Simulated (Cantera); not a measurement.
Predominance diagram of Ti at 1325 K against the partial pressures of O2 and N2 (log10, bar). Source: NASA polynomial tables (part measured, part estimated), evaluated in Cantera. Candidates: Ti(β), TiN(s), TiO(s), TiO2(rutile), Ti2O3(s), Ti3O5(s), Ti4O7(s). Only these pure phases compete in this equilibrium. TiN, TiO: taken at fixed stoichiometry. Not in the tables: Magnéli phases beyond Ti4O7, Ti2N.

```
log p(N2) \ log p(O2)
        columns: -28, -26.7, -25.4, -24, -22.7, -21.4, -20.1, -18.8, -17.5, -16.1, -14.8, -13.5, -12.2, -10.9, -9.5, -8.2, -6.9, -5.6, -4.3, -3, -1.6, -0.3, 1
      1  A A A A A A A B C C C C C C C C C C C C C C C
   -0.5  A A A A A A A B C C C C C C C C C C C C C C C
   -1.9  A A A A A A D B C C C C C C C C C C C C C C C
   -3.4  A A A A A D D B C C C C C C C C C C C C C C C
   -4.8  A A A A A D D B C C C C C C C C C C C C C C C
   -6.3  A A A A E D D B C C C C C C C C C C C C C C C
   -7.8  A A A E E D D B C C C C C C C C C C C C C C C
   -9.2  A A A E E D D B C C C C C C C C C C C C C C C
  -10.7  A F E E E D D B C C C C C C C C C C C C C C C
  -12.2  F F E E E D D B C C C C C C C C C C C C C C C
  -13.6  F F E E E D D B C C C C C C C C C C C C C C C
  -15.1  F F E E E D D B C C C C C C C C C C C C C C C
  -16.5  F F E E E D D B C C C C C C C C C C C C C C C
    -18  F F E E E D D B C C C C C C C C C C C C C C C
```

A: TiN(s); B: Ti4O7(s); C: TiO2(rutile); D: Ti3O5(s); E: Ti2O3(s); F: TiO(s).
